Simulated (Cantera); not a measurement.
A perfectly stirred reactor is fed with 12.3 % CH₃OH, 18.4 % O₂, 69.3 % N₂, equivalence ratio 1.0, at 1.01 bar; it is adiabatic with a 350 K inlet, and is followed from long to short residence time, starting on the burning branch (τ in s: 0.071, 0.03, 0.012, 0.0052, 0.0022, 0.00091, 0.00038, 0.00016, 6.6e-05, 2.8e-05).

Cantera simulation using GRI-Mech 3.0 (53 species, 325 reactions); the numbers are that mechanism's predictions, not measurements. GRI-Mech 3.0 was tuned for natural gas; its chemistry of methanol as a main component is partial and can be far from experiment.

One state of this run: T (K) = 2153; x CH₃OH = 4.93e-6; x O₂ = 0.0115; x CH₂CO = 7.27e-10; x H₂O₂ = 1.34e-7; x CH₂ = 7.47e-8; x HO₂ = 2.12e-6. x: mole fraction; the columns are a selection and need not sum to one.

Problem. Which value of τ (s) does it belong to?
A. 6.6e-5
B. 0.071
C. 0.030
D. 0.012

Solution. D, 0.012
